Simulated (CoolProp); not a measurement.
The fluid at 454.25 K and 17.5 MPa flows at 4.1 m/s in a round tube of 4.6 mm bore and 45 µm roughness, fully developed (64/Re and Nu = 3.66 if laminar; Colebrook and Gnielinski if turbulent). The same conditions are run with several fluids, on thermodynamics alone (safety and materials aside).

The numbers come from the reference Helmholtz-energy equation of state of each fluid (n-octane: Beckmüller 2019; n-pentane: Thol 2019; n-decane: Lemmon 2006; n-dodecane: Lemmon 2004; n-nonane: Lemmon 2006) in CoolProp.

```tsv
fluid	Reynolds number	Darcy friction factor	pressure drop (Pa/m)	heat-transfer coefficient (W/(m² K))	mass flow (kg/h)
n-octane	65000	?	42000	12100	146
n-pentane	146000	0.0380	34500	?	122
n-decane	47900	0.0389	44800	10600	?
n-dodecane	37300	0.0392	46900	9540	161
n-nonane	54600	0.0387	43600	11400	151
```

### Question
Fill in the missing entries.

### Answer

- n-octane, Darcy friction factor: 0.0385
- n-pentane, heat-transfer coefficient (W/(m² K)): 17900
- n-decane, mass flow (kg/h): 155

Transport values come from each fluid's own correlations; those of n-pentane are estimates that may be off by 10 % or more.
